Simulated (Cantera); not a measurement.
Cantera run:

```python
import numpy as np
import cantera as ct

gas_names = [...]  # 109 gases of nasa_gas.yaml made of C, Cl, H, Si
cond_names = """
    C(gr) C6H6(L) C7H8(L) C8H18(L),n-octa Si(cr) Si(L) SiC(b)
""".split()


# ... load() reads the species with a 1 bar reference pressure and builds the phases ...
atoms = {
    'SiHCl3': {'Si': 1, 'H': 1, 'CL': 3},
    'HCl': {'H': 1, 'CL': 1},
    'H2': {'H': 2},
    'C3H8': {'C': 3, 'H': 8},
}
top_T = {'C(gr)': 4500, 'SiC(b)': 3050}  # K; cautious upper limits of use, not melting points


# ... equilibrate(T, P, feed) seeds the gas with the atoms and calls Mixture.equilibrate('TP', solver="vcs", rtol=1e-11, max_steps=5000) ...
results = []
P = 3400  # Pa
for T in [1375, 1475, 1575, 1675, 1775, 1875, 1975, 2075, 2175, 2275, 2375, 2475, 2575]:
    for m in [2.9, 4.5, 6.9, 11, 16, 25, 38, 59, 91]:
        feed = {'SiHCl3': 1, 'HCl': 0.021, 'H2': m, 'C3H8': 0.009}  # mol
        mix = equilibrate(T, P, feed)
        results.append((T, P, feed, dict(zip(mix.species_names, mix.species_moles))))

for T, P, feed, n in results:
    print(f"{T:7g} {feed['H2']:10.4g}  " + (" + ".join(c for c in cond_names if n.get(c, 0) > 1e-12) or "gas only"))
```

Result:

```
   1375        2.9  Si(cr) + SiC(b)
   1375        4.5  Si(cr) + SiC(b)
   1375        6.9  Si(cr) + SiC(b)
   1375         11  Si(cr) + SiC(b)
   1375         16  Si(cr) + SiC(b)
   1375         25  Si(cr) + SiC(b)
   1375         38  Si(cr) + SiC(b)
   1375         59  Si(cr) + SiC(b)
   1375         91  Si(cr) + SiC(b)
   1475        2.9  Si(cr) + SiC(b)
   1475        4.5  Si(cr) + SiC(b)
   1475        6.9  Si(cr) + SiC(b)
   1475         11  Si(cr) + SiC(b)
   1475         16  Si(cr) + SiC(b)
   1475         25  Si(cr) + SiC(b)
   1475         38  Si(cr) + SiC(b)
   1475         59  Si(cr) + SiC(b)
   1475         91  Si(cr) + SiC(b)
   1575        2.9  SiC(b)
   1575        4.5  Si(cr) + SiC(b)
   1575        6.9  Si(cr) + SiC(b)
   1575         11  Si(cr) + SiC(b)
   1575         16  Si(cr) + SiC(b)
   1575         25  Si(cr) + SiC(b)
   1575         38  Si(cr) + SiC(b)
   1575         59  Si(cr) + SiC(b)
   1575         91  Si(cr) + SiC(b)
   1675        2.9  SiC(b)
   1675        4.5  Si(cr) + SiC(b)
   1675        6.9  Si(cr) + SiC(b)
   1675         11  Si(cr) + SiC(b)
   1675         16  Si(cr) + SiC(b)
   1675         25  Si(cr) + SiC(b)
   1675         38  Si(cr) + SiC(b)
   1675         59  Si(cr) + SiC(b)
   1675         91  Si(cr) + SiC(b)
   1775        2.9  SiC(b)
   1775        4.5  Si(L) + SiC(b)
   1775        6.9  Si(L) + SiC(b)
   1775         11  Si(L) + SiC(b)
   1775         16  Si(L) + SiC(b)
   1775         25  Si(L) + SiC(b)
   1775         38  Si(L) + SiC(b)
   1775         59  Si(L) + SiC(b)
   1775         91  Si(L) + SiC(b)
   1875        2.9  SiC(b)
   1875        4.5  Si(L) + SiC(b)
   1875        6.9  Si(L) + SiC(b)
   1875         11  Si(L) + SiC(b)
   1875         16  Si(L) + SiC(b)
   1875         25  Si(L) + SiC(b)
   1875         38  Si(L) + SiC(b)
   1875         59  Si(L) + SiC(b)
   1875         91  Si(L) + SiC(b)
   1975        2.9  SiC(b)
   1975        4.5  Si(L) + SiC(b)
   1975        6.9  Si(L) + SiC(b)
   1975         11  Si(L) + SiC(b)
   1975         16  Si(L) + SiC(b)
   1975         25  Si(L) + SiC(b)
   1975         38  Si(L) + SiC(b)
   1975         59  Si(L) + SiC(b)
   1975         91  Si(L) + SiC(b)
   2075        2.9  SiC(b)
   2075        4.5  Si(L) + SiC(b)
   2075        6.9  Si(L) + SiC(b)
   2075         11  Si(L) + SiC(b)
   2075         16  Si(L) + SiC(b)
   2075         25  Si(L) + SiC(b)
   2075         38  Si(L) + SiC(b)
   2075         59  Si(L) + SiC(b)
   2075         91  Si(L) + SiC(b)
   2175        2.9  SiC(b)
   2175        4.5  Si(L) + SiC(b)
   2175        6.9  Si(L) + SiC(b)
   2175         11  Si(L) + SiC(b)
   2175         16  Si(L) + SiC(b)
   2175         25  Si(L) + SiC(b)
   2175         38  Si(L) + SiC(b)
   2175         59  Si(L)
   2175         91  gas only
   2275        2.9  SiC(b)
   2275        4.5  SiC(b)
   2275        6.9  SiC(b)
   2275         11  SiC(b)
   2275         16  gas only
   2275         25  gas only
   2275         38  gas only
   2275         59  gas only
   2275         91  gas only
   2375        2.9  SiC(b)
   2375        4.5  gas only
   2375        6.9  gas only
   2375         11  gas only
   2375         16  gas only
   2375         25  gas only
   2375         38  gas only
   2375         59  gas only
   2375         91  gas only
   2475        2.9  gas only
   2475        4.5  gas only
   2475        6.9  gas only
   2475         11  gas only
   2475         16  gas only
   2475         25  gas only
   2475         38  gas only
   2475         59  gas only
   2475         91  gas only
   2575        2.9  gas only
   2575        4.5  gas only
   2575        6.9  gas only
   2575         11  gas only
   2575         16  gas only
   2575         25  gas only
   2575         38  gas only
   2575         59  gas only
   2575         91  gas only
```

These are equilibrium values from Cantera (NASA tables, ideal gas, pure condensed phases), not measurements of a reactor. Mutual solubility and eutectic melting of coexisting phases are not modelled. The tables' values for SiCl3 are old estimates.
